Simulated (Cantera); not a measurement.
# Reactions in the system Cl-H-K-N

Source: NASA polynomial tables (part measured, part estimated), evaluated in Cantera. Values are per mole of reaction as written; species without (g) are pure solids or liquids, kept so even where they would boil at 1 bar.

2 KCl + N₂(g) + 4 H₂(g) → 2 NH₄Cl + 2 K

| T (K) | ΔH° (kJ) | ΔS° (J/K) | ΔG° (kJ) | log10 K |
|---|---|---|---|---|
| 350 | 248.7 | -547.2 | 440.2 | -65.69 |
| 400 | 249.2 | -545.9 | 467.5 | -61.05 |
| 450 | 250.3 | -543.2 | 494.7 | -57.43 |
| 500 | 257.7 | -527.0 | 521.2 | -54.45 |
| 550 | 257.2 | -527.9 | 547.6 | -52.00 |
| 600 | 257.2 | -527.9 | 574.0 | -49.97 |
| 650 | 257.6 | -527.3 | 600.3 | -48.24 |
